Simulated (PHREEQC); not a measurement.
PHREEQC input (ion-association model, wateq4f.dat):

```
SOLUTION 1
  temp 30
  units mol/kgw
  pH 7 charge
  Br 0.9
  N(-3) 0.9
END
```

Output (species under 1e-12 mol/kgw left out):

```
Initial solution 1.

-----------------------------Solution composition------------------------------

	Elements           Molality       Moles

	Br                9.000e-01   9.000e-01
	N(-3)             9.000e-01   9.000e-01

----------------------------Description of solution----------------------------

                                       pH  =   4.689      Charge balance
                                       pe  =   4.000
                        Activity of water  =   0.969
                 Ionic strength (mol/kgw)  =   9.000e-01
                       Mass of water (kg)  =   1.000e+00
                 Total alkalinity (eq/kg)  =   7.992e-16
                       Temperature (°C)  =  30.00
                  Electrical balance (eq)  =   5.824e-13
 Percent error, 100*(Cat-|An|)/(Cat+|An|)  =   0.00
                               Iterations  =   8
                                  Total H  = 1.146124e+02
                                  Total O  = 5.550622e+01

----------------------------Distribution of species----------------------------

                                               Log       Log       Log    mole V
   Species          Molality    Activity  Molality  Activity     Gamma  cm³/mol

   H+              2.746e-05   2.044e-05    -4.561    -4.689    -0.128      0.00
   OH-             1.174e-09   6.862e-10    -8.930    -9.164    -0.233     (0)
   H2O             5.551e+01   9.694e-01     1.744    -0.013     0.000     18.09
Br            9.000e-01
   Br-             9.000e-01   6.961e-01    -0.046    -0.157    -0.112     (0)
N(-3)         9.000e-01
   NH4+            9.000e-01   6.961e-01    -0.046    -0.157    -0.112     (0)
   NH3             2.745e-05   2.745e-05    -4.561    -4.561     0.000     (0)

------------------------------Saturation indices-------------------------------

  Phase               SI** log IAP   log K(303 K,   1 atm)

  H2(g)           -17.38    -20.55   -3.17  H2
  H2O(g)           -1.40     -0.01    1.38  H2O
  NH3(g)           -6.23     -4.56    1.67  NH3
  O2(g)           -46.79    -49.72   -2.93  O2

**For a gas, SI = log10(fugacity). Fugacity = pressure * phi / 1 atm.
  For ideal gases, phi = 1.
```

Precipitation was switched off in this run. Ionic strength above about 0.7 mol/kgw puts this run outside the model's range. Rows of some solids may be left out of the saturation table. The pe isn't typed and stays at its default of 4, so the indices of metals, sulfur and redox gases mean little.
